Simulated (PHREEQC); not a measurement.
PHREEQC input (ion-association model, phreeqc.dat):

```
SOLUTION 1
  temp 35
  units mol/kgw
  pH 7 charge
  F 0.18
  N(-3) 0.068
  Si 0.0055
  P 0.1
  C(4) 1 CO2(g) -3.4
END
```

Output (species under 1e-10 mol/kgw left out):

```
Initial solution 1.

-----------------------------Solution composition------------------------------

	Elements           Molality       Moles

	C(4)              1.035e-05   1.035e-05  Equilibrium with CO2(g)
	F                 1.800e-01   1.800e-01
	N(-3)             6.800e-02   6.800e-02
	P                 1.000e-01   1.000e-01
	Si                5.500e-03   5.500e-03

----------------------------Description of solution----------------------------

                                       pH  =   2.100      Charge balance
                                       pe  =   4.000
    Specific Conductance (µS/cm,  35°C)  = 11041
                        Density (g/cm³)  =   1.00138
                               Volume (L)  =   1.01329
                        Activity of water  =   0.994
                 Ionic strength (mol/kgw)  =   8.307e-02
                       Mass of water (kg)  =   1.000e+00
                 Total alkalinity (eq/kg)  =  -2.120e-01
                       Total CO2 (mol/kg)  =   1.035e-05
                       Temperature (°C)  =  35.00
                  Electrical balance (eq)  =  -7.980e-17
 Percent error, 100*(Cat-|An|)/(Cat+|An|)  =  -0.00
                               Iterations  =  19
                                  Total H  = 1.116744e+02
                                  Total O  = 5.590624e+01

----------------------------Distribution of species----------------------------

                                               Log       Log       Log    mole V
   Species          Molality    Activity  Molality  Activity     Gamma  cm³/mol

   H+              9.571e-03   7.949e-03    -2.019    -2.100    -0.081      0.00
   H2O             5.551e+01   9.945e-01     1.744    -0.002     0.000     18.12
C(4)          1.035e-05
   CO2             1.035e-05   1.055e-05    -4.985    -4.977     0.008     34.92
   HCO3-           8.112e-10   6.461e-10    -9.091    -9.190    -0.099     25.70
F             1.800e-01
   HF              1.240e-01   1.264e-01    -0.907    -0.898     0.008     12.90
   F-              1.142e-02   8.822e-03    -1.942    -2.054    -0.112     -1.03
   HF2-            5.794e-03   4.568e-03    -2.237    -2.340    -0.103     22.67
   SiF6-2          5.500e-03   2.161e-03    -2.260    -2.665    -0.406     44.05
N(-3)         6.800e-02
   NH4+            6.800e-02   5.148e-02    -1.167    -1.288    -0.121     18.39
   NH3             7.164e-09   7.302e-09    -8.145    -8.137     0.008     24.72
P             1.000e-01
   H3PO4           5.065e-02   5.163e-02    -1.295    -1.287     0.008     47.88
   H2PO4-          4.935e-02   3.930e-02    -1.307    -1.406    -0.099     33.33
   HPO4-2          8.247e-07   3.241e-07    -6.084    -6.489    -0.406      7.37
Si            5.500e-03
   SiF6-2          5.500e-03   2.161e-03    -2.260    -2.665    -0.406     44.05

------------------------------Saturation indices-------------------------------

  Phase               SI** log IAP   log K(308 K,   1 atm)

  Chalcedony       -8.30    -11.74   -3.44  SiO2
  CO2(g)           -3.40     -4.98   -1.58  CO2	 Pressure   0.0 atm, phi 1.000
  H2(g)           -12.27    -15.39   -3.12  H2
  H2O(g)           -1.26     -0.00    1.26  H2O
  NH3(g)           -9.73     -8.14    1.60  NH3
  O2(g)           -55.52    -58.48   -2.96  O2
  Quartz           -7.90    -11.74   -3.84  SiO2
  SiO2(a)          -9.11    -11.74   -2.63  SiO2

**For a gas, SI = log10(fugacity). Fugacity = pressure * phi / 1 atm.
  For ideal gases, phi = 1.
```

No solid was allowed to form. Species that the database lacks are ignored. SiF6-2 is the database's only silicon fluoride. Rows of some solids may be left out of the saturation table. The pe isn't typed and stays at its default of 4, so the indices of metals, sulfur and redox gases mean little. The printed conductance leaves out ions that have no diffusion coefficient in the database. Solids whose constants lack an enthalpy keep their 25 °C log K in the table.
